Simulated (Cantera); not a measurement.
Charge: 1 mol CHF3, 0.15 mol F2, 2.5 mol H2, equilibrated at 1023.15 K and 0.400 bar.

These are equilibrium values from Cantera (NASA tables, ideal gas, pure condensed phases), not measurements of a reactor. Candidate condensed phases: C, C6H6, C7H8, C8H18; 95 gas species. The numbers say what is thermodynamically allowed, not how fast it happens.

Base state: HF 0.711, H2 0.286, CH4 0.00245 (mole fractions); condensed: C(graphite).

### Question
What changes in the equilibrium state with this change: temperature from 1023.15 K to 2925 K?

### Answer
| species | before | after |
|---|---|---|
| HF | 0.711 | 0.674 |
| H2 | 0.286 | 0.220 |
| H | 3.51e-9 | 0.0924 |
| C2H2 (acetylene) | <1e-9 | 0.0109 |
| F | <1e-9 | 0.00153 |
| C2H | <1e-9 | 0.000707 |
| C3 | <1e-9 | 0.000343 |
| C(graphite), mol | 0.989 | 0.875 |
